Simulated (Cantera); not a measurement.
A perfectly stirred reactor is fed with 5.48 % C2H4, 20.0 % O2, 65.7 % N2, 8.76 % H2O, equivalence ratio 0.82, at 500000 Pa; it is adiabatic with a 575 K inlet, and is followed from long to short residence time, starting on the burning branch (τ in s: 0.43, 0.2, 0.089, 0.04, 0.018, 0.0082, 0.0037, 0.0017, 0.00077, 0.00035, 0.00016, 7.1e-05, 3.2e-05).

Computed with Cantera and GRI-Mech 3.0 (53 species, 325 reactions). GRI-Mech 3.0 was tuned for natural gas; its chemistry of ethylene as a main component is partial and can be far from experiment.

Predict: blow-out, bracketed by the residence times tried; x(C2H4) at τ = 0.430 s; x(O2) at τ = 0.430 s; x(H2O) at τ = 0.430 s; x(CH2CO) at τ = 0.430 s; x(H2O2) at τ = 0.430 s; x(C2H4) at τ = 3.70 ms; x(O2) at τ = 3.70 ms; x(H2O) at τ = 3.70 ms; x(CH2CO) at τ = 3.70 ms; x(H2O2) at τ = 3.70 ms.


```json
{
  "blow_out_bracketed_by_the_residence_times_tried": "burning at 32.0 µs, the shortest tried",
  "x(C2H4) at τ = 0.430 s": "5.63e-8",
  "x(O2) at τ = 0.430 s": "0.0341",
  "x(H2O) at τ = 0.430 s": "0.192",
  "x(CH2CO) at τ = 0.430 s": "1.32e-8",
  "x(H2O2) at τ = 0.430 s": "3.96e-7",
  "x(C2H4) at τ = 3.70 ms": "5.63e-6",
  "x(O2) at τ = 3.70 ms": "0.0372",
  "x(H2O) at τ = 3.70 ms": "0.191",
  "x(CH2CO) at τ = 3.70 ms": "1.51e-6",
  "x(H2O2) at τ = 3.70 ms": "4.30e-7"
}
```
